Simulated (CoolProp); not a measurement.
R1123 at 298.15 K and 0.127 MPa is compressed adiabatically to 0.328 MPa with isentropic efficiency 0.8. Each further row changes one setting.

Computed with CoolProp (reference Helmholtz-energy equation of state, Akasaka 2020).

```json
[
 {"case": "as stated", "work (kJ/kg)": "(withheld)", "final temperature (K)": "342.0", "final density (kg/m³)": "(withheld)"},
 {"case": "efficiency 1", "work (kJ/kg)": "(withheld)", "final temperature (K)": "(withheld)", "final density (kg/m³)": "(withheld)"},
 {"case": "efficiency 0.65", "work (kJ/kg)": "(withheld)", "final temperature (K)": "(withheld)", "final density (kg/m³)": "9.41"}
]
```

Q: Fill in the missing entries.

A: 
- as stated, work (kJ/kg): 37.2
- as stated, final density (kg/m³): 9.68
- efficiency 1, work (kJ/kg): 29.8
- efficiency 1, final temperature (K): 334.0
- efficiency 1, final density (kg/m³): 9.94
- efficiency 0.65, work (kJ/kg): 45.8
- efficiency 0.65, final temperature (K): 351.2
